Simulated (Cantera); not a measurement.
Source: NASA polynomial tables (part measured, part estimated), evaluated in Cantera. Values are per mole of reaction as written; species without (g) are pure solids or liquids, kept so even where they would boil at 1 bar.

6 K2SO4 = 12 K + 8 O3(g) + 3 S2(g)

```csv
T (K),ΔH° (kJ),ΔS° (J/K),ΔG° (kJ),log10 K,condensed phases
973,(withheld),(withheld),(withheld),(withheld),"K2SO4(s), K(l)"
1023,(withheld),(withheld),(withheld),(withheld),"K2SO4(s), K(l)"
1073,9983.0,2152.1,7673.8,-373.56,"K2SO4(s), K(l)"
1123,9968.8,2139.1,7566.5,-351.94,"K2SO4(s), K(l)"
1173,(withheld),(withheld),(withheld),(withheld),"K2SO4(s), K(l)"
1223,9938.0,2112.9,7353.9,-314.08,"K2SO4(s), K(l)"
1273,(withheld),(withheld),(withheld),(withheld),"K2SO4(s), K(l)"
1323,9904.5,2086.6,7143.9,-282.05,"K2SO4(s), K(l)"
1373,9684.9,1923.0,7044.6,-268.00,"K2SO4(l), K(l)"
```

Question: Complete the blanks.

Answer: 
- 973, ΔH° (kJ): 10008.6
- 973, ΔS° (J/K): 2177.1
- 973, ΔG° (kJ): 7890.2
- 973, log10 K: -423.57
- 1023, ΔH° (kJ): 9996.3
- 1023, ΔS° (J/K): 2164.8
- 1023, ΔG° (kJ): 7781.7
- 1023, log10 K: -397.33
- 1173, ΔH° (kJ): 9953.8
- 1173, ΔS° (J/K): 2126.1
- 1173, ΔG° (kJ): 7459.9
- 1173, log10 K: -332.19
- 1273, ΔH° (kJ): 9921.5
- 1273, ΔS° (J/K): 2099.7
- 1273, ΔG° (kJ): 7248.6
- 1273, log10 K: -297.42
